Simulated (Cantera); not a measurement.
Cantera with NASA thermochemical tables; ideal gases at 1 bar, condensed phases pure. Values are per mole of reaction as written; species without (g) are pure solids or liquids, kept so even where they would boil at 1 bar.

FeS2 = Fe + 2 S, with ΔH° = 171.6 kJ and ΔS° = 38.6 J/K at 300 K.

Problem. How far is the shortcut ΔG° ≈ ΔH°(300 K) − T·ΔS°(300 K) from the full temperature-dependent value at 375, 475, 575, 675, 775, 875 K?

Solution. 
```csv
T (K),shortcut (kJ),full (kJ),difference (kJ),difference in log10 K,condensed phases
375,157.1,157.0,0.1,-0.01,"FeS2(s), Fe(α), S(s)"
475,153.2,151.7,1.6,-0.17,"FeS2(s), Fe(α), S(l)"
575,149.4,145.4,4.0,-0.36,"FeS2(s), Fe(α), S(l)"
675,145.5,138.6,6.9,-0.53,"FeS2(s), Fe(α), S(l)"
775,141.7,131.5,10.2,-0.69,"FeS2(s), Fe(α), S(l)"
875,137.8,124.1,13.7,-0.82,"FeS2(s), Fe(α), S(l)"
```
The shortcut ignores heat capacities and the phase changes listed.
